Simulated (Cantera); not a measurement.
A Cantera script and what it prints.

```python
import numpy as np
import cantera as ct

gas_names = """
    NbO2 H2 H2O2 OH H2O
""".split()
cond_names = """
    Nb(cr) Nb(L) NbO(s) NbO(L) NbO2(I) NbO2(II) NbO2(III) NbO2(L)
""".split()


def load(file, names, dense=False):
    # The tables refer to 1 bar. Condensed volumes are neglected.
    table = {s.name: s for s in ct.Species.list_from_file(file)}
    out = []
    for n in names:
        d = dict(table[n].input_data)
        d["thermo"] = dict(d["thermo"], **{"reference-pressure": 1e5})
        if dense:
            d["equation-of-state"] = {"model": "constant-volume", "density": "1e6 g/cm^3"}
        out.append(ct.Species.from_dict(d))
    return out


species = {s.name: s for s in load("nasa_gas.yaml", gas_names) + load("nasa_condensed.yaml", cond_names)}
# Each term lists the table entries of one substance; the one whose range holds T is used.
reactions = {
    'NbO2(g) + H2(g) = H2O2(g) + Nb':
        [(-1, ['NbO2']), (-1, ['H2']), (1, ['H2O2']), (1, ['Nb(cr)', 'Nb(L)'])],
    '2 OH(g) + NbO = NbO2 + H2O(g)':
        [(-2, ['OH']), (-1, ['NbO(s)', 'NbO(L)']), (1, ['NbO2(I)', 'NbO2(II)', 'NbO2(III)', 'NbO2(L)']), (1, ['H2O'])],
}


def pick(names, T):
    return next(species[n] for n in names if species[n].thermo.min_temp <= T <= species[n].thermo.max_temp)


results = []
for label, terms in reactions.items():
    print(label)
    print("     T/K   dH/kJ  dS/(J/K)   dG/kJ   log10 K")
    for T in [575, 625, 675, 725, 775, 825, 875, 925, 975, 1025, 1075]:
        used = [(nu, pick(names, T)) for nu, names in terms]
        dH = sum(nu * s.thermo.h(T) for nu, s in used) / 1e6
        dS = sum(nu * s.thermo.s(T) for nu, s in used) / 1e3
        dG = dH - T * dS / 1e3
        logK = -dG * 1e6 / (ct.gas_constant * T * np.log(10))
        results.append((label, T, dH, dS, dG, logK, [s.name for _, s in used]))
        print(f"{T:8g} {dH:8.1f} {dS:8.1f} {dG:8.1f} {logK:8.2f}")
```

Output:

```
NbO2(g) + H2(g) = H2O2(g) + Nb
     T/K   dH/kJ  dS/(J/K)   dG/kJ   log10 K
     575     62.5   -135.6    140.4   -12.76
     625     62.4   -135.7    147.2   -12.30
     675     62.4   -135.8    154.0   -11.92
     725     62.4   -135.8    160.8   -11.59
     775     62.4   -135.7    167.6   -11.30
     825     62.5   -135.6    174.4   -11.04
     875     62.6   -135.5    181.2   -10.81
     925     62.7   -135.3    187.9   -10.61
     975     62.9   -135.1    194.7   -10.43
    1025     63.2   -134.9    201.4   -10.27
    1075     63.4   -134.7    208.2   -10.12
2 OH(g) + NbO = NbO2 + H2O(g)
     T/K   dH/kJ  dS/(J/K)   dG/kJ   log10 K
     575   -696.9   -173.0   -597.4    54.27
     625   -696.8   -172.9   -588.7    49.20
     675   -696.7   -172.7   -580.1    44.89
     725   -696.4   -172.4   -571.4    41.17
     775   -696.1   -172.0   -562.8    37.93
     825   -695.7   -171.4   -554.3    35.09
     875   -695.1   -170.7   -545.7    32.58
     925   -694.4   -170.0   -537.2    30.33
     975   -693.7   -169.2   -528.7    28.32
    1025   -692.9   -168.5   -520.3    26.51
    1075   -692.0   -167.6   -511.9    24.87
```

Source: NASA polynomial tables (part measured, part estimated), evaluated in Cantera. NbO: taken at fixed stoichiometry. Condensed species are held in their standard states even where they would react or evaporate.
